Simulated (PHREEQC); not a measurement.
PHREEQC input (ion-association model, wateq4f.dat):

```
SOLUTION 1
  temp 25
  units mol/kgw
  pH 7 charge
  Cl 0.0014
  S(6) 9.4e-05
  Mn(2) 9.4e-05
END
```

Output (species under 1e-10 mol/kgw left out):

```
Initial solution 1.

-----------------------------Solution composition------------------------------

	Elements           Molality       Moles

	Cl                1.400e-03   1.400e-03
	Mn(2)             9.400e-05   9.400e-05
	S(6)              9.400e-05   9.400e-05

----------------------------Description of solution----------------------------

                                       pH  =   2.876      Charge balance
                                       pe  =   4.000
                        Activity of water  =   1.000
                 Ionic strength (mol/kgw)  =   1.752e-03
                       Mass of water (kg)  =   1.000e+00
                 Total alkalinity (eq/kg)  =  -1.400e-03
                       Temperature (°C)  =  25.00
                  Electrical balance (eq)  =   9.023e-16
 Percent error, 100*(Cat-|An|)/(Cat+|An|)  =   0.00
                               Iterations  =   6
                                  Total H  = 1.110138e+02
                                  Total O  = 5.550659e+01

----------------------------Distribution of species----------------------------

                                               Log       Log       Log    mole V
   Species          Molality    Activity  Molality  Activity     Gamma  cm³/mol

   H+              1.391e-03   1.331e-03    -2.857    -2.876    -0.019      0.00
   H2O             5.551e+01   9.999e-01     1.744    -0.000     0.000     18.07
Cl            1.400e-03
   Cl-             1.400e-03   1.336e-03    -2.854    -2.874    -0.020     (0)
   MnCl+           4.399e-07   4.201e-07    -6.357    -6.377    -0.020     (0)
   MnCl2           2.448e-10   2.449e-10    -9.611    -9.611     0.000     (0)
Mn(2)         9.400e-05
   Mn+2            9.261e-05   7.722e-05    -4.033    -4.112    -0.079     (0)
   MnSO4           9.547e-07   9.551e-07    -6.020    -6.020     0.000     (0)
   MnCl+           4.399e-07   4.201e-07    -6.357    -6.377    -0.020     (0)
   MnCl2           2.448e-10   2.449e-10    -9.611    -9.611     0.000     (0)
S(6)          9.400e-05
   SO4-2           8.362e-05   6.955e-05    -4.078    -4.158    -0.080     (0)
   HSO4-           9.427e-06   9.001e-06    -5.026    -5.046    -0.020     (0)
   MnSO4           9.547e-07   9.551e-07    -6.020    -6.020     0.000     (0)

------------------------------Saturation indices-------------------------------

  Phase               SI** log IAP   log K(298 K,   1 atm)

  Birnessite      -28.21     15.39   43.60  MnO2
  H2(g)           -13.75    -16.90   -3.15  H2
  H2O(g)           -1.51     -0.00    1.51  H2O
  Hausmannite     -42.36     18.67   61.03  Mn3O4
  Manganite       -16.82      8.52   25.34  MnOOH
  MnCl2:4H2O      -12.57     -9.86    2.71  MnCl2:4H2O
  MnSO4           -10.94     -8.27    2.67  MnSO4
  Nsutite         -27.17     15.39   42.56  MnO2
  O2(g)           -55.68    -58.58   -2.89  O2
  Pyrochroite     -13.56      1.64   15.20  Mn(OH)2
  Pyrolusite      -25.99     15.39   41.38  MnO2

**For a gas, SI = log10(fugacity). Fugacity = pressure * phi / 1 atm.
  For ideal gases, phi = 1.
```

Precipitation was switched off in this run. Rows of some solids may be left out of the saturation table. The pe isn't typed and stays at its default of 4, so the indices of metals, sulfur and redox gases mean little.
